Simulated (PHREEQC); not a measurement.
PHREEQC input (ion-association model, wateq4f.dat):

```
SOLUTION_MASTER_SPECIES
  Tma  Tma+  0  Tma  74.145  # tetramethylammonium, taken as a free cation
SOLUTION_SPECIES
  Tma+ = Tma+
    -log_k 0
    -gamma 4.0 0
SOLUTION 1
  temp 25
  units mol/kgw
  pH 7 charge
  Tma 0.037
  Si 0.003
  Na 0.07
  C(4) 0.032
END
```

Output (species under 1e-08 mol/kgw left out):

```
Initial solution 1.

-----------------------------Solution composition------------------------------

	Elements           Molality       Moles

	C(4)              3.200e-02   3.200e-02
	Na                7.000e-02   7.000e-02
	Si                3.000e-03   3.000e-03
	Tma               3.700e-02   3.700e-02

----------------------------Description of solution----------------------------

                                       pH  =  12.467      Charge balance
                                       pe  =   4.000
                        Activity of water  =   0.997
                 Ionic strength (mol/kgw)  =   1.213e-01
                       Mass of water (kg)  =   1.000e+00
                 Total alkalinity (eq/kg)  =   1.070e-01
                       Total CO2 (mol/kg)  =   3.200e-02
                       Temperature (°C)  =  25.00
                  Electrical balance (eq)  =  -3.541e-14
 Percent error, 100*(Cat-|An|)/(Cat+|An|)  =  -0.00
                               Iterations  =  11
                                  Total H  = 1.110598e+02
                                  Total O  = 5.565342e+01

----------------------------Distribution of species----------------------------

                                               Log       Log       Log    mole V
   Species          Molality    Activity  Molality  Activity     Gamma  cm³/mol

   OH-             3.920e-02   2.928e-02    -1.407    -1.533    -0.127     (0)
   H2O             5.551e+01   9.971e-01     1.744    -0.001     0.000     18.07
C(4)          3.200e-02
   CO3-2           2.266e-02   8.244e-03    -1.645    -2.084    -0.439     (0)
   NaCO3-          9.260e-03   7.191e-03    -2.033    -2.143    -0.110     (0)
   HCO3-           7.717e-05   5.993e-05    -4.113    -4.222    -0.110     (0)
   NaHCO3          1.535e-06   1.579e-06    -5.814    -5.802     0.012     (0)
Na            7.000e-02
   Na+             6.074e-02   4.685e-02    -1.217    -1.329    -0.113     (0)
   NaCO3-          9.260e-03   7.191e-03    -2.033    -2.143    -0.110     (0)
   NaHCO3          1.535e-06   1.579e-06    -5.814    -5.802     0.012     (0)
Si            3.000e-03
   H3SiO4-         2.119e-03   1.600e-03    -2.674    -2.796    -0.122     (0)
   H2SiO4-2        8.777e-04   3.193e-04    -3.057    -3.496    -0.439     (0)
   H4SiO4          3.599e-06   3.701e-06    -5.444    -5.432     0.012     (0)
Tma           3.700e-02
   Tma+            3.700e-02   2.795e-02    -1.432    -1.554    -0.122     (0)

------------------------------Saturation indices-------------------------------

  Phase               SI** log IAP   log K(298 K,   1 atm)

  Chalcedony       -1.88     -5.43   -3.55  SiO2
  CO2(g)           -8.87    -10.34   -1.47  CO2
  Cristobalite     -1.84     -5.43   -3.59  SiO2
  H2(g)           -32.93    -36.08   -3.15  H2
  H2O(g)           -1.51     -0.00    1.51  H2O
  Nahcolite        -5.00     -5.55   -0.55  NaHCO3
  Natron           -3.44     -4.76   -1.31  Na2CO3:10H2O
  O2(g)           -17.32    -20.21   -2.89  O2
  Quartz           -1.45     -5.43   -3.98  SiO2
  Silicagel        -2.41     -5.43   -3.02  SiO2
  SiO2(a)          -2.72     -5.43   -2.71  SiO2
  Thermonatrite    -4.87     -4.74    0.12  Na2CO3:H2O
  Trona            -9.50    -10.30   -0.80  NaHCO3:Na2CO3:2H2O

**For a gas, SI = log10(fugacity). Fugacity = pressure * phi / 1 atm.
  For ideal gases, phi = 1.
```

No solid was allowed to form. (CH3)4N+ isn't in the database: it is added as a free cation with an ion size of 4 Å. Rows of some solids may be left out of the saturation table. The pe isn't typed and stays at its default of 4, so the indices of metals, sulfur and redox gases mean little.
